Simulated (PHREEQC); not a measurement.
Part of a PHREEQC output (ion-association model, wateq4f.dat) (species under 1e-09 mol/kgw left out):

```
Initial solution 1.

-----------------------------Solution composition------------------------------

	Elements           Molality       Moles

	Cs                2.800e-02   2.800e-02
	F                 1.680e-01   1.680e-01
	Si                4.000e-06   4.000e-06

----------------------------Description of solution----------------------------

                                       pH  =   2.535      Charge balance
                                       pe  =   4.000
                        Activity of water  =   0.997
                 Ionic strength (mol/kgw)  =   3.135e-02
                       Mass of water (kg)  =   1.000e+00
                 Total alkalinity (eq/kg)  =  -1.400e-01
                       Temperature (°C)  =  30.00
                  Electrical balance (eq)  =  -4.049e-17
 Percent error, 100*(Cat-|An|)/(Cat+|An|)  =  -0.00
                               Iterations  =  20
                                  Total H  = 1.111524e+02
                                  Total O  = 5.550622e+01

----------------------------Distribution of species----------------------------

                                               Log       Log       Log    mole V
   Species          Molality    Activity  Molality  Activity     Gamma  cm³/mol

   H+              3.345e-03   2.915e-03    -2.476    -2.535    -0.060      0.00
   H2O             5.551e+01   9.971e-01     1.744    -0.001     0.000     18.09
Cs            2.800e-02
   Cs+             2.800e-02   2.369e-02    -1.553    -1.625    -0.073     (0)
F             1.680e-01
   HF              9.156e-02   9.223e-02    -1.038    -1.035     0.003     (0)
   F-              2.293e-02   1.926e-02    -1.640    -1.715    -0.076     (0)
   H2F2            1.835e-02   1.848e-02    -1.736    -1.733     0.003     (0)
   HF2-            8.409e-03   7.064e-03    -2.075    -2.151    -0.076     (0)
   SiF6-2          4.000e-06   2.089e-06    -5.398    -5.680    -0.282     (0)
Si            4.000e-06
   SiF6-2          4.000e-06   2.089e-06    -5.398    -5.680    -0.282     (0)

------------------------------Saturation indices-------------------------------

  Phase               SI** log IAP   log K(303 K,   1 atm)

  Chalcedony      -11.74    -15.23   -3.49  SiO2
  Cristobalite    -11.71    -15.23   -3.52  SiO2
  H2(g)           -13.07    -16.24   -3.17  H2
  H2O(g)           -1.38     -0.00    1.38  H2O
  O2(g)           -55.38    -58.31   -2.93  O2
  Quartz          -11.32    -15.23   -3.91  SiO2
  Silicagel       -12.27    -15.23   -2.96  SiO2
  SiO2(a)         -12.56    -15.23   -2.67  SiO2

**For a gas, SI = log10(fugacity). Fugacity = pressure * phi / 1 atm.
  For ideal gases, phi = 1.
```

Task: What share of the F does its main species hold, and what mean charge does dissolved F carry?

Result: HF holds 54 % of the F; over all its species the charge per F is -0.19.

Precipitation was switched off in this run. wateq4f.dat counts part of the HF as a dimer, H2F2, which phreeqc.dat doesn't know; its constant is uncertain. SiF6-2 is the database's only silicon fluoride. Rows of some solids may be left out of the saturation table. The pe isn't typed and stays at its default of 4, so the indices of metals, sulfur and redox gases mean little.
